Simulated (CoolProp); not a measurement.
The fluid at 298.15 K and 0.0688 MPa expands adiabatically to 0.00502 MPa with isentropic efficiency 0.85. The same conditions are run with several fluids, on thermodynamics alone (safety and materials aside).

Values from CoolProp's reference Helmholtz-energy equation of state of each fluid (R1224YDZ: Akasaka 2023; R404A: Lemmon 2003; R1123: Akasaka 2020; R1234yf: Lemmon 2022). Blends and air are pseudo-pure fits.

Problem. Rank R1224YDZ, R404A, R1123, R1234yf by work (kJ/kg), highest first.

Solution. R1123 (56.8), R404A (49.1), R1234yf (42.9), R1224YDZ (33.0)

```csv
fluid,final temperature (K),final density (kg/m³)
R1224YDZ,249.1,0.362
R404A,236.0,0.250
R1123,223.8,0.222
R1234yf,245.8,0.281
```
